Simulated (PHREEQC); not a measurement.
PHREEQC input (ion-association model, phreeqc.dat):

```
SOLUTION 1
  temp 55
  units mol/kgw
  pH 7 charge
  Cl 0.000162
  Cd 8.1e-05
  Na 0.013
END
```

Output:

```
Initial solution 1.

-----------------------------Solution composition------------------------------

	Elements           Molality       Moles

	Cd                8.100e-05   8.100e-05
	Cl                1.620e-04   1.620e-04
	Na                1.300e-02   1.300e-02

----------------------------Description of solution----------------------------

                                       pH  =  11.191      Charge balance
                                       pe  =   4.000
    Specific Conductance (µS/cm,  55°C)  = 5216
                        Density (g/cm³)  =   0.98626
                               Volume (L)  =   1.01447
                        Activity of water  =   1.000
                 Ionic strength (mol/kgw)  =   1.304e-02
                       Mass of water (kg)  =   1.000e+00
                 Total alkalinity (eq/kg)  =   1.300e-02
                       Temperature (°C)  =  55.00
                  Electrical balance (eq)  =  -2.776e-17
 Percent error, 100*(Cat-|An|)/(Cat+|An|)  =  -0.00
                               Iterations  =  12
                                  Total H  = 1.110254e+02
                                  Total O  = 5.551922e+01

----------------------------Distribution of species----------------------------

                                               Log       Log       Log    mole V
   Species          Molality    Activity  Molality  Activity     Gamma  cm³/mol

   OH-             1.288e-02   1.136e-02    -1.890    -1.945    -0.054     -3.74
   H+              7.158e-12   6.439e-12   -11.145   -11.191    -0.046      0.00
   H2O             5.551e+01   9.996e-01     1.744    -0.000     0.000     18.28
Cd            8.100e-05
   CdOH+           4.002e-05   3.541e-05    -4.398    -4.451    -0.053     (0)
   Cd(OH)2         3.899e-05   3.910e-05    -4.409    -4.408     0.001     (0)
   Cd(OH)3-        7.699e-07   6.810e-07    -6.114    -6.167    -0.053     (0)
   CdOHCl          6.189e-07   6.208e-07    -6.208    -6.207     0.001     (0)
   Cd+2            5.933e-07   3.633e-07    -6.227    -6.440    -0.213    -17.89
   CdCl+           6.122e-09   5.416e-09    -8.213    -8.266    -0.053     11.45
   Cd(OH)4-2       1.539e-09   9.422e-10    -8.813    -9.026    -0.213     (0)
   Cd2OH+3         1.353e-10   4.487e-11    -9.869   -10.348    -0.479     (0)
   CdCl2           3.546e-12   3.557e-12   -11.450   -11.449     0.001     23.14
   CdCl3-          5.451e-16   4.822e-16   -15.264   -15.317    -0.053     54.44
Cl            1.620e-04
   Cl-             1.614e-04   1.425e-04    -3.792    -3.846    -0.054     18.26
   CdOHCl          6.189e-07   6.208e-07    -6.208    -6.207     0.001     (0)
   CdCl+           6.122e-09   5.416e-09    -8.213    -8.266    -0.053     11.45
   CdCl2           3.546e-12   3.557e-12   -11.450   -11.449     0.001     23.14
   CdCl3-          5.451e-16   4.822e-16   -15.264   -15.317    -0.053     54.44
H(0)          4.462e-34
   H2              2.231e-34   2.238e-34   -33.651   -33.650     0.001     28.58
Na            1.300e-02
   Na+             1.300e-02   1.152e-02    -1.886    -1.938    -0.052     -0.28
   NaOH            1.306e-14   1.309e-14   -13.884   -13.883     0.001     (0)
O(0)          1.038e-16
   O2              5.192e-17   5.207e-17   -16.285   -16.283     0.001     32.16

------------------------------Saturation indices-------------------------------

  Phase               SI** log IAP   log K(328 K,   1 atm)

  Cd(OH)2           2.29     15.94   13.65  Cd(OH)2
  H2(g)           -30.51    -33.65   -3.14  H2
  H2O(g)           -0.81     -0.00    0.81  H2O
  Halite           -7.38     -5.78    1.59  NaCl
  O2(g)           -13.23    -16.28   -3.05  O2

**For a gas, SI = log10(fugacity). Fugacity = pressure * phi / 1 atm.
  For ideal gases, phi = 1.
```

This is a speciation only: nothing precipitates in the calculation. Species that the database lacks are ignored. Constants without temperature data keep their 25 °C values here. Rows of some solids may be left out of the saturation table. The pe isn't typed and stays at its default of 4, so the indices of metals, sulfur and redox gases mean little. Solids whose constants lack an enthalpy keep their 25 °C log K in the table.
